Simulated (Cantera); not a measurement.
**Ignition delay**

Mixture: 11.2 % C2H4, 18.7 % O2, 70.1 % N2, equivalence ratio 1.8, at 0.670 bar, adiabatic and at constant pressure. Ignition delay is the time to a rise of 400 K.

Model: GRI-Mech 3.0 (53 species, 325 reactions), integrated in Cantera. GRI-Mech 3.0 was tuned for natural gas; its chemistry of ethylene as a main component is partial and can be far from experiment. Where the delays flatten at high temperature, the 400 K rule measures the pace of heat release, not the induction time.

```tsv
T0 (K)	delay (ms)
1300	0.131
1350	0.0885
1400	0.0648
1450	0.0500
1500	0.0400
1550	0.0329
```

The apparent activation energy between 1450 and 1550 K comes out as 78 kJ/mol.
